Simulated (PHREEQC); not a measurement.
Consider water at 25 °C with 0.0016 mol/kgw NH4HF2, 0.0057 mol/kgw (NH4)2SiF6 and 0.032 mol/kgw H3PO4. Closed to the air; pH follows from the charge balance.

Model: ion-association model, phreeqc.dat, run in PHREEQC.

Task: Give the saturation index SI = log(IAP/K) of Chalcedony (SiO2), SiO2(a) (SiO2), Quartz (SiO2), before anything precipitates. Which could form?

Result: Chalcedony -0.01; SiO2(a) -0.85; Quartz +0.42. Supersaturated: Quartz. (pH 1.98.)

SiF6-2 is the database's only silicon fluoride.

A positive SI says that a solid can form, not how fast.
